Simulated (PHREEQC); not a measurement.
A solution holds 0.11 mol CuCl2 and 0.00055 mol FeCl3 per kg of water, at 25 °C. Closed to the air; pH follows from the charge balance.

All values are PHREEQC results (ion-association model, wateq4f.dat), not measurements.

Q: Give the saturation index SI = log(IAP/K) of Goethite (FeOOH), Fe(OH)3(a) (Fe(OH)3), Atacamite (Cu2(OH)3Cl), Hematite (Fe2O3), Tenorite (CuO), Cu(OH)2 (Cu(OH)2), before anything precipitates. Which could form?

A: Goethite +5.85; Fe(OH)3(a) -0.04; Atacamite -1.13; Hematite +13.71; Tenorite -2.38; Cu(OH)2 -3.41. Supersaturated: Goethite, Hematite. (pH 3.40.)
